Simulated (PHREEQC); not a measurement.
Part of a PHREEQC output (ion-association model, phreeqc.dat) (species under 1e-09 mol/kgw left out):

```
Initial solution 1.

-----------------------------Solution composition------------------------------

	Elements           Molality       Moles

	C(4)              4.400e-03   4.400e-03
	Na                2.640e-02   2.640e-02
	S(6)              1.100e-02   1.100e-02

----------------------------Description of solution----------------------------

                                       pH  =   8.140      Charge balance
                                       pe  =   4.000
    Specific Conductance (µS/cm,  25°C)  = 2623
                        Density (g/cm³)  =   0.99873
                               Volume (L)  =   1.00321
                        Activity of water  =   0.999
                 Ionic strength (mol/kgw)  =   3.605e-02
                       Mass of water (kg)  =   1.000e+00
                 Total alkalinity (eq/kg)  =   4.400e-03
                       Total CO2 (mol/kg)  =   4.400e-03
                       Temperature (°C)  =  25.00
                  Electrical balance (eq)  =   1.010e-15
 Percent error, 100*(Cat-|An|)/(Cat+|An|)  =   0.00
                               Iterations  =   8
                                  Total H  = 1.110167e+02
                                  Total O  = 5.556336e+01

----------------------------Distribution of species----------------------------

                                               Log       Log       Log    mole V
   Species          Molality    Activity  Molality  Activity     Gamma  cm³/mol

   OH-             1.676e-06   1.395e-06    -5.776    -5.855    -0.079     -3.92
   H+              8.362e-09   7.249e-09    -8.078    -8.140    -0.062      0.00
   H2O             5.551e+01   9.993e-01     1.744    -0.000     0.000     18.07
C(4)          4.400e-03
   HCO3-           4.242e-03   3.590e-03    -2.372    -2.445    -0.072     24.91
   CO2             5.808e-05   5.856e-05    -4.236    -4.232     0.004     34.43
   CO3-2           4.527e-05   2.323e-05    -4.344    -4.634    -0.290     -4.66
   NaHCO3          4.334e-05   4.370e-05    -4.363    -4.360     0.004      1.80
   NaCO3-          1.115e-05   9.361e-06    -4.953    -5.029    -0.076     -0.72
Na            2.640e-02
   Na+             2.568e-02   2.164e-02    -1.590    -1.665    -0.074     -1.26
   NaSO4-          6.686e-04   5.659e-04    -3.175    -3.247    -0.072     15.14
   NaHCO3          4.334e-05   4.370e-05    -4.363    -4.360     0.004      1.80
   NaCO3-          1.115e-05   9.361e-06    -4.953    -5.029    -0.076     -0.72
S(6)          1.100e-02
   SO4-2           1.033e-02   5.217e-03    -1.986    -2.283    -0.297     15.11
   NaSO4-          6.686e-04   5.659e-04    -3.175    -3.247    -0.072     15.14
   HSO4-           4.379e-09   3.677e-09    -8.359    -8.435    -0.076     40.42

------------------------------Saturation indices-------------------------------

  Phase               SI** log IAP   log K(298 K,   1 atm)

  CO2(g)           -2.76     -4.23   -1.47  CO2
  H2(g)           -24.33    -27.43   -3.10  H2
  H2O(g)           -1.50     -0.00    1.50  H2O
  O2(g)           -34.63    -37.52   -2.89  O2

**For a gas, SI = log10(fugacity). Fugacity = pressure * phi / 1 atm.
  For ideal gases, phi = 1.
```

**Question.** What share of the S does its main species hold, and what mean charge does dissolved S carry?

**Answer.** SO4-2 holds 94 % of the S; over all its species the charge per S is -1.94.

This is a speciation only: nothing precipitates in the calculation. Rows of some solids may be left out of the saturation table. The pe isn't typed and stays at its default of 4, so the indices of metals, sulfur and redox gases mean little.
